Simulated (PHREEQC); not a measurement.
PHREEQC input (ion-association model, wateq4f.dat):

```
SOLUTION 1
  temp 25
  units mmol/kgw
  pH 7 charge
  S(6) 11
  Cu(2) 11
END
```

Output (species under 1e-12 mol/kgw left out):

```
Initial solution 1.

-----------------------------Solution composition------------------------------

	Elements           Molality       Moles

	Cu(2)             1.100e-02   1.100e-02
	S(6)              1.100e-02   1.100e-02

----------------------------Description of solution----------------------------

                                       pH  =   4.879      Charge balance
                                       pe  =   4.000
                        Activity of water  =   1.000
                 Ionic strength (mol/kgw)  =   3.050e-02
                       Mass of water (kg)  =   1.000e+00
                 Total alkalinity (eq/kg)  =   6.120e-17
                       Temperature (°C)  =  25.00
                  Electrical balance (eq)  =   1.145e-16
 Percent error, 100*(Cat-|An|)/(Cat+|An|)  =   0.00
                               Iterations  =   9
                                  Total H  = 1.110125e+02
                                  Total O  = 5.555024e+01

----------------------------Distribution of species----------------------------

                                               Log       Log       Log    mole V
   Species          Molality    Activity  Molality  Activity     Gamma  cm³/mol

   H+              1.512e-05   1.320e-05    -4.821    -4.879    -0.059      0.00
   OH-             8.990e-10   7.579e-10    -9.046    -9.120    -0.074     (0)
   H2O             5.551e+01   9.997e-01     1.744    -0.000     0.000     18.07
Cu(2)         1.100e-02
   Cu+2            7.611e-03   4.134e-03    -2.119    -2.384    -0.265     (0)
   CuSO4           3.369e-03   3.392e-03    -2.473    -2.469     0.003     (0)
   Cu2(OH)2+2      8.255e-06   4.286e-06    -5.083    -5.368    -0.285     (0)
   CuOH+           3.698e-06   3.130e-06    -5.432    -5.505    -0.072     (0)
   Cu(OH)2         4.916e-07   4.950e-07    -6.308    -6.305     0.003     (0)
S(6)          1.100e-02
   SO4-2           7.625e-03   4.019e-03    -2.118    -2.396    -0.278     (0)
   CuSO4           3.369e-03   3.392e-03    -2.473    -2.469     0.003     (0)
   HSO4-           6.074e-06   5.160e-06    -5.217    -5.287    -0.071     (0)

------------------------------Saturation indices-------------------------------

  Phase               SI** log IAP   log K(298 K,   1 atm)

  Antlerite         1.68      9.97    8.29  Cu3(OH)4SO4
  Brochantite       2.00     17.34   15.34  Cu4(OH)6SO4
  Chalcanthite     -2.14     -4.78   -2.64  CuSO4:5H2O
  Cu(OH)2          -1.27      7.37    8.64  Cu(OH)2
  CuOCuSO4         -8.93      2.60   11.53  CuO:CuSO4
  CuSO4            -7.79     -4.78    3.01  CuSO4
  H2(g)           -17.76    -20.91   -3.15  H2
  H2O(g)           -1.51     -0.00    1.51  H2O
  Langite           0.55     17.34   16.79  Cu4(OH)6SO4:H2O
  O2(g)           -47.67    -50.56   -2.89  O2
  Tenorite         -0.25      7.37    7.62  CuO

**For a gas, SI = log10(fugacity). Fugacity = pressure * phi / 1 atm.
  For ideal gases, phi = 1.
```

This is a speciation only: nothing precipitates in the calculation. The solution is supersaturated, for example in Antlerite, Brochantite, so a real one may precipitate; this is no full list. Rows of some solids may be left out of the saturation table. The pe isn't typed and stays at its default of 4, so the indices of metals, sulfur and redox gases mean little.
